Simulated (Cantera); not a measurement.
An adiabatic, constant-pressure homogeneous reactor starts with C2H4 : O2 : N2 = 1 : 5.36 : 18.2 (molar parts), equivalence ratio 0.56, at 998 K and 3.50 bar. Integrator tolerance rtol = 1e-08.

Model: GRI-Mech 3.0 (53 species, 325 reactions), integrated in Cantera. GRI-Mech 3.0 was tuned for natural gas; its chemistry of ethylene as a main component is partial and can be far from experiment. Below about 1000 K GRI-Mech 3.0 lacks low-temperature oxidation paths.

Q: What does this change do: 0.41 parts H2 added?

A: 
| quantity | before | after |
|---|---|---|
| time of steepest temperature rise | 0.143 s | 22.5 ms |
| temperature at 0.500 s | 2337 K | 2401 K |
| equilibrium temperature | 2337 K | 2401 K |
| x(C2H4) at 0.500 s | <1e-12 (gas-phase equilibrium <1e-12) | <1e-12 (gas-phase equilibrium <1e-12) |
| x(O2) at 0.500 s | 0.0901 (gas-phase equilibrium 0.0901) | 0.0807 (gas-phase equilibrium 0.0807) |
| x(NO2) at 0.500 s | 1.40e-5 (gas-phase equilibrium 1.40e-5) | 1.31e-5 (gas-phase equilibrium 1.31e-5) |
| x(CH2) at 0.500 s | <1e-12 (gas-phase equilibrium <1e-12) | <1e-12 (gas-phase equilibrium <1e-12) |
| x(NO) at 0.500 s | 0.0107 (gas-phase equilibrium 0.0107) | 0.0115 (gas-phase equilibrium 0.0115) |
| x(C2H) at 0.500 s | <1e-12 (gas-phase equilibrium <1e-12) | <1e-12 (gas-phase equilibrium <1e-12) |
| x(CH2CO) at 0.500 s | <1e-12 (gas-phase equilibrium <1e-12) | <1e-12 (gas-phase equilibrium <1e-12) |

Q: What does this change do: O2 5.36 to 1.8 parts?

A: 
```tsv
quantity	before	after
time of steepest temperature rise	0.143 s	0.354 s
temperature at 0.500 s	2337 K	1855 K
equilibrium temperature	2337 K	1855 K
x(C2H4) at 0.500 s	<1e-12 (gas-phase equilibrium <1e-12)	5.38e-8 (gas-phase equilibrium <1e-12)
x(O2) at 0.500 s	0.0901 (gas-phase equilibrium 0.0901)	3.56e-9 (gas-phase equilibrium 3.68e-9)
x(NO2) at 0.500 s	1.40e-5 (gas-phase equilibrium 1.40e-5)	4.44e-12 (gas-phase equilibrium <1e-12)
x(CH2) at 0.500 s	<1e-12 (gas-phase equilibrium <1e-12)	2.39e-9 (gas-phase equilibrium <1e-12)
x(NO) at 0.500 s	0.0107 (gas-phase equilibrium 0.0107)	8.00e-6 (gas-phase equilibrium 6.75e-7)
x(C2H) at 0.500 s	<1e-12 (gas-phase equilibrium <1e-12)	3.66e-10 (gas-phase equilibrium <1e-12)
x(CH2CO) at 0.500 s	<1e-12 (gas-phase equilibrium <1e-12)	3.61e-8 (gas-phase equilibrium <1e-12)
```
